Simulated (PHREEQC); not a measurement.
Part of a PHREEQC output (ion-association model, wateq4f.dat) (species under 1e-09 mol/kgw left out):

```
Initial solution 1.

-----------------------------Solution composition------------------------------

	Elements           Molality       Moles

	Cl                2.300e-01   2.300e-01
	F                 4.800e-04   4.800e-04
	K                 1.402e-01   1.402e-01
	P                 1.400e-01   1.400e-01
	Rb                2.300e-01   2.300e-01

----------------------------Description of solution----------------------------

                                       pH  =   4.337      Charge balance
                                       pe  =   4.000
                        Activity of water  =   0.987
                 Ionic strength (mol/kgw)  =   3.710e-01
                       Mass of water (kg)  =   1.000e+00
                 Total alkalinity (eq/kg)  =  -2.400e-04
                       Temperature (°C)  =  65.00
                  Electrical balance (eq)  =  -2.220e-16
 Percent error, 100*(Cat-|An|)/(Cat+|An|)  =  -0.00
                               Iterations  =  10
                                  Total H  = 1.112927e+02
                                  Total O  = 5.606622e+01

----------------------------Distribution of species----------------------------

                                               Log       Log       Log    mole V
   Species          Molality    Activity  Molality  Activity     Gamma  cm³/mol

   H+              6.052e-05   4.608e-05    -4.218    -4.337    -0.118      0.00
   OH-             4.050e-09   2.579e-09    -8.393    -8.589    -0.196     (0)
   H2O             5.551e+01   9.874e-01     1.744    -0.006     0.000     18.37
Cl            2.300e-01
   Cl-             2.300e-01   1.483e-01    -0.638    -0.829    -0.190     (0)
F             4.800e-04
   F-              4.412e-04   2.810e-04    -3.355    -3.551    -0.196     (0)
   HF              3.861e-05   4.205e-05    -4.413    -4.376     0.037     (0)
   HF2-            8.153e-08   5.192e-08    -7.089    -7.285    -0.196     (0)
K             1.402e-01
   K+              1.402e-01   9.043e-02    -0.853    -1.044    -0.190     (0)
   KHPO4-          4.004e-05   2.771e-05    -4.397    -4.557    -0.160     (0)
P             1.400e-01
   H2PO4-          1.383e-01   9.573e-02    -0.859    -1.019    -0.160     (0)
   H3PO4           9.080e-04   9.889e-04    -3.042    -3.005     0.037     (0)
   HPO4-2          7.271e-04   1.572e-04    -3.138    -3.804    -0.665     (0)
   KHPO4-          4.004e-05   2.771e-05    -4.397    -4.557    -0.160     (0)
Rb            2.300e-01
   Rb+             2.300e-01   1.638e-01    -0.638    -0.786    -0.147     (0)

------------------------------Saturation indices-------------------------------

  Phase               SI** log IAP   log K(338 K,   1 atm)

  H2(g)           -16.67    -19.98   -3.30  H2
  H2O(g)           -0.60     -0.01    0.60  H2O
  O2(g)           -37.98    -41.06   -3.08  O2

**For a gas, SI = log10(fugacity). Fugacity = pressure * phi / 1 atm.
  For ideal gases, phi = 1.
```

**Question.** What share of the F does its main species hold, and what mean charge does dissolved F carry?

**Answer.** F- holds 92 % of the F; over all its species the charge per F is -0.92.

This is a speciation only: nothing precipitates in the calculation. H3PO4, which wateq4f.dat lacks, is added to it with the constant of phreeqc.dat. At this temperature some constants are extrapolated from 25 °C, and those without enthalpy data are left unchanged. Rows of some solids may be left out of the saturation table. The pe isn't typed and stays at its default of 4, so the indices of metals, sulfur and redox gases mean little. Solids whose constants lack an enthalpy keep their 25 °C log K in the table.
